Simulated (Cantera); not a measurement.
Input: 1 mol Si, 0.95 mol Br2, 0.61 mol N2, equilibrated at 338 Torr.

Equilibrium computed with Cantera from the NASA thermochemical tables; the gas is ideal and each condensed phase is pure. Candidate condensed phases: Br2, Si, Si3N4; 13 gas species. N2 is the only nitrogen source here; it is nearly inert below about 1500 K, so the nitride shown seldom forms there in practice. The tables' values for SiBr3 are old estimates; treat these amounts as uncertain. The numbers say what is thermodynamically allowed, not how fast it happens. All values below are at 998 K.

Base state: SiBr4 0.646, N2 0.354, SiBr3 4.89e-5, Br 1.13e-5 (mole fractions); condensed: Si3N4(s).

What changes in the equilibrium state with this change: Br2 from 0.95 to 6.6 mol?


```json
[
 {"species": "Br2", "before": "1.83e-6", "after": "0.735"},
 {"species": "SiBr4", "before": "0.646", "after": "0.160"},
 {"species": "N2", "before": "0.354", "after": "0.0979"},
 {"species": "SiBr3", "before": "4.89e-5", "after": "1.92e-8"},
 {"species": "Br", "before": "1.13e-5", "after": "0.00715"},
 {"species": "Si3N4(s), mol", "before": "0.175", "after": "0"}
]
```
